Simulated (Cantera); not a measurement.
What does this Cantera script print?

```python
import numpy as np
import cantera as ct

gas_names = """
    C CCL CCL2 CCL3 CCL4 CH CHCL CHCL3 CH2 CH2CL2 CH3 CH3CL CH4 C2 C2CL2 C2CL4 C2CL6 C2H C2HCL
    C2H2,acetylene C2H2,vinylidene C2H3,vinyl C2H4 C2H5 C2H6 C3 C3H3,propargyl C3H4,allene C3H4,propyne
    C3H4,cyclo- C3H5,allyl C3H6,propylene C3H6,cyclo- C3H7,n-propyl C3H7,i-propyl C3H8 C4 C4H2
    C4H4,1,3-cyclo- C4H6,butadiene C4H6,2-butyne C4H6,cyclo- C4H8,1-butene C4H8,cis2-buten
    C4H8,tr2-butene C4H8,isobutene C4H8,cyclo- C4H9,n-butyl C4H9,i-butyl C4H9,s-butyl C4H9,t-butyl
    C4H10,isobutane C4H10,n-butane C5 C5H6,1,3cyclo- C5H8,cyclo- C5H10,1-pentene C5H10,cyclo-
    C5H11,pentyl C5H11,t-pentyl C5H12,n-pentane C5H12,i-pentane CH3C(CH3)2CH3 C6H2 C6H5,phenyl C6H6
    C6H10,cyclo- C6H12,1-hexene C6H12,cyclo- C6H13,n-hexyl C7H7,benzyl C7H8 C7H14,1-heptene
    C7H15,n-heptyl C7H16,n-heptane C8H8,styrene C8H10,ethylbenz C8H16,1-octene C8H17,n-octyl
    C8H18,isooctane C8H18,n-octane C9H19,n-nonyl C10H8,naphthale C10H21,n-decyl C12H9,o-bipheny
    C12H10,bipheny CL CL2 H HCL H2
""".split()
cond_names = """
    C(gr) C6H6(L) C7H8(L) C8H18(L),n-octa
""".split()


def load(file, names, dense=False):
    # The tables refer to 1 bar. Condensed volumes are neglected.
    table = {s.name: s for s in ct.Species.list_from_file(file)}
    out = []
    for n in names:
        d = dict(table[n].input_data)
        d["thermo"] = dict(d["thermo"], **{"reference-pressure": 1e5})
        if dense:
            d["equation-of-state"] = {"model": "constant-volume", "density": "1e6 g/cm^3"}
        out.append(ct.Species.from_dict(d))
    return out


gas = ct.Solution(thermo="ideal-gas", species=load("nasa_gas.yaml", gas_names))
cond = {s.name: ct.Solution(thermo="fixed-stoichiometry", species=[s], name=s.name)
        for s in load("nasa_condensed.yaml", cond_names, dense=True)}
atoms = {
    'CCl4': {'C': 1, 'CL': 4},
    'HCl': {'H': 1, 'CL': 1},
}
top_T = {'C(gr)': 4500}  # K; cautious upper limits of use, not melting points


def equilibrate(T, P, feed):
    n = {}
    for name, mol in feed.items():
        for a, k in atoms[name].items():
            n[a] = n.get(a, 0.0) + k * mol
    gas.TPX = T, P, n
    mass = sum(n.values()) * gas.mean_molecular_weight
    gas.equilibrate("TP")
    valid = [c for c in cond.values() if c.min_temp <= T <= top_T.get(c.name, c.max_temp)]
    mix = ct.Mixture([(gas, mass / gas.mean_molecular_weight)] + [(c, 0.0) for c in valid])
    mix.T, mix.P = T, P
    mix.equilibrate("TP", solver="vcs", rtol=1e-11, max_steps=5000)
    return mix


results = []
T = 2373.15  # K
P = 900  # Pa
for m in [0.068, 0.23, 0.4, 0.56, 0.72, 0.89, 1, 1.2]:
    feed = {'CCl4': 1, 'HCl': m}  # mol
    mix = equilibrate(T, P, feed)
    results.append((T, P, feed, dict(zip(mix.species_names, mix.species_moles))))
    x = sorted(zip(gas.X, gas.species_names), reverse=True)
    print(f"T = {T:g} K  P = {P:g} Pa  n(HCl) = {m:g} mol  gas = {mix.phase_moles(0):.4g} mol")
    print("   x: " + "  ".join(f"{s} {v:.3e}" for v, s in x if v > 0.001))
    print("   condensed (mol): " + ("  ".join(f"{mix.phase(i).name} {mix.phase_moles(i):.4g}"
          for i in range(1, mix.n_phases) if mix.phase_moles(i) > 1e-12) or "none"))
```

Result:

```
T = 2373.15 K  P = 900 Pa  n(HCl) = 0.068 mol  gas = 4.063 mol
   x: CL 9.818e-01  HCL 1.647e-02  CL2 1.430e-03
   condensed (mol): C(gr) 0.9998
T = 2373.15 K  P = 900 Pa  n(HCl) = 0.23 mol  gas = 4.228 mol
   x: CL 9.443e-01  HCL 5.344e-02  CL2 1.323e-03
   condensed (mol): C(gr) 0.9998
T = 2373.15 K  P = 900 Pa  n(HCl) = 0.4 mol  gas = 4.402 mol
   x: CL 9.080e-01  HCL 8.913e-02  H 1.523e-03  CL2 1.223e-03
   condensed (mol): C(gr) 0.9998
T = 2373.15 K  P = 900 Pa  n(HCl) = 0.56 mol  gas = 4.565 mol
   x: CL 8.764e-01  HCL 1.201e-01  H 2.127e-03  CL2 1.139e-03
   condensed (mol): C(gr) 0.9997
T = 2373.15 K  P = 900 Pa  n(HCl) = 0.72 mol  gas = 4.73 mol
   x: CL 8.470e-01  HCL 1.488e-01  H 2.726e-03  CL2 1.064e-03
   condensed (mol): C(gr) 0.9997
T = 2373.15 K  P = 900 Pa  n(HCl) = 0.89 mol  gas = 4.904 mol
   x: CL 8.180e-01  HCL 1.771e-01  H 3.359e-03
   condensed (mol): C(gr) 0.9997
T = 2373.15 K  P = 900 Pa  n(HCl) = 1 mol  gas = 5.017 mol
   x: CL 8.004e-01  HCL 1.942e-01  H 3.765e-03
   condensed (mol): C(gr) 0.9997
T = 2373.15 K  P = 900 Pa  n(HCl) = 1.2 mol  gas = 5.224 mol
   x: CL 7.703e-01  HCL 2.233e-01  H 4.499e-03
   condensed (mol): C(gr) 0.9996
```

These are equilibrium values from Cantera (NASA tables, ideal gas, pure condensed phases), not measurements of a reactor.
